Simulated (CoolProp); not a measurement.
The fluid at 237.08 K and 1.24 MPa is throttled through a valve to 0.318 MPa with no heat exchange. The same conditions are run with several fluids, on thermodynamics alone (safety and materials aside).

The numbers come from the reference Helmholtz-energy equation of state of each fluid (the fluoroketone C6F12O (FK-5-1-12): McLinden 2015; R1336mzz(E): Akasaka 2023; R123: Younglove 1994; R410A: Lemmon 2003; R1123: Akasaka 2020) in CoolProp. Blends and air are pseudo-pure fits.

```
fluid                                temperature change (K)                       final phase  final density (kg/m³)
-----------------------------------  ----------------------  --------------------------------  ---------------------
the fluoroketone C6F12O (FK-5-1-12)                    +0.3                            liquid                   1780
R1336mzz(E)                                            +0.3                            liquid                   1490
R123                                                   +0.4                            liquid                   1610
R410A                                                  +0.2                            liquid                   1300
R1123                                                  +0.1  two-phase, vapour fraction 0.001                   1180
```
